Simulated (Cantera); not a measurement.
A closed system holds: 1 mol acetone, 0.74 mol NH3, 0.58 mol N2, 0.027 mol O2, equilibrated at 41.0 bar.

Equilibrium computed with Cantera from the NASA thermochemical tables; the gas is ideal and each condensed phase is pure. Candidate condensed phases: C, C6H6, C7H8, C8H18, H2O; 169 gas species. Ions and electrons are included (thermal ionisation). The feed counts by its element totals alone. The ideal-gas law is rough above about 30 bar. Kinetics and transport are ignored.

Q: Which condensed phases are stable at each of these points (T (K)): 3000, 3250, 3500, 3750, 4000, 4250, 4500, 4750, 5000?

A: 
```tsv
T (K)	condensed phases	C condensed (%)
3000	C(graphite)	35.3
3250	C(graphite)	15.9
3500	gas only	0.0
3750	gas only	0.0
4000	gas only	0.0
4250	gas only	0.0
4500	gas only	0.0
4750	gas only	0.0
5000	gas only	0.0
```

From 3000 K to 3250 K the condensed part is C(graphite). From 3500 K to 5000 K nothing is condensed.
